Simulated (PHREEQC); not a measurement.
PHREEQC input (ion-association model, wateq4f.dat):

```
SOLUTION 1
  temp 9.7
  units mol/kgw
  pH 7 charge
  F 0.015
  Si 0.0092
  Na 0.0184
  Br 0.00062
END
```

Output (species under 1e-10 mol/kgw left out):

```
Initial solution 1.

-----------------------------Solution composition------------------------------

	Elements           Molality       Moles

	Br                6.200e-04   6.200e-04
	F                 1.500e-02   1.500e-02
	Na                1.840e-02   1.840e-02
	Si                9.200e-03   9.200e-03

----------------------------Description of solution----------------------------

                                       pH  =   9.661      Charge balance
                                       pe  =   4.000
                        Activity of water  =   0.999
                 Ionic strength (mol/kgw)  =   1.828e-02
                       Mass of water (kg)  =   1.000e+00
                 Total alkalinity (eq/kg)  =   2.780e-03
                       Temperature (°C)  =   9.70
                  Electrical balance (eq)  =   4.557e-18
 Percent error, 100*(Cat-|An|)/(Cat+|An|)  =   0.00
                               Iterations  =   5
                                  Total H  = 1.110465e+02
                                  Total O  = 5.554303e+01

----------------------------Distribution of species----------------------------

                                               Log       Log       Log    mole V
   Species          Molality    Activity  Molality  Activity     Gamma  cm³/mol

   OH-             1.493e-05   1.305e-05    -4.826    -4.884    -0.058     (0)
   H+              2.437e-10   2.181e-10    -9.613    -9.661    -0.048      0.00
   H2O             5.551e+01   9.993e-01     1.744    -0.000     0.000     18.02
Br            6.200e-04
   Br-             6.200e-04   5.443e-04    -3.208    -3.264    -0.057     (0)
F             1.500e-02
   F-              1.488e-02   1.301e-02    -1.827    -1.886    -0.058     (0)
   NaF             1.199e-04   1.204e-04    -3.921    -3.920     0.002     (0)
   HF              3.247e-09   3.261e-09    -8.489    -8.487     0.002     (0)
   HF2-            1.604e-10   1.402e-10    -9.795    -9.853    -0.058     (0)
Na            1.840e-02
   Na+             1.828e-02   1.608e-02    -1.738    -1.794    -0.056     (0)
   NaF             1.199e-04   1.204e-04    -3.921    -3.920     0.002     (0)
Si            9.200e-03
   H4SiO4          6.435e-03   6.462e-03    -2.191    -2.190     0.002     (0)
   H3SiO4-         2.764e-03   2.423e-03    -2.558    -2.616    -0.057     (0)
   H2SiO4-2        4.184e-07   2.536e-07    -6.378    -6.596    -0.217     (0)

------------------------------Saturation indices-------------------------------

  Phase               SI** log IAP   log K(282 K,   1 atm)

  Chalcedony        1.55     -2.19   -3.74  SiO2
  Cristobalite      1.62     -2.19   -3.81  SiO2
  H2(g)           -27.32    -30.40   -3.08  H2
  H2O(g)           -1.93     -0.00    1.93  H2O
  O2(g)           -34.02    -36.78   -2.76  O2
  Quartz            2.03     -2.19   -4.22  SiO2
  Silicagel         1.01     -2.19   -3.19  SiO2
  SiO2(a)           0.66     -2.19   -2.84  SiO2

**For a gas, SI = log10(fugacity). Fugacity = pressure * phi / 1 atm.
  For ideal gases, phi = 1.
```

No solid was allowed to form. Examples of supersaturated solids here: SiO2(a), Quartz (slow to form). Others may be too. At this temperature some constants are extrapolated from 25 °C, and those without enthalpy data are left unchanged. SiF6-2 is the database's only silicon fluoride. Rows of some solids may be left out of the saturation table. The pe isn't typed and stays at its default of 4, so the indices of metals, sulfur and redox gases mean little. Solids whose constants lack an enthalpy keep their 25 °C log K in the table.
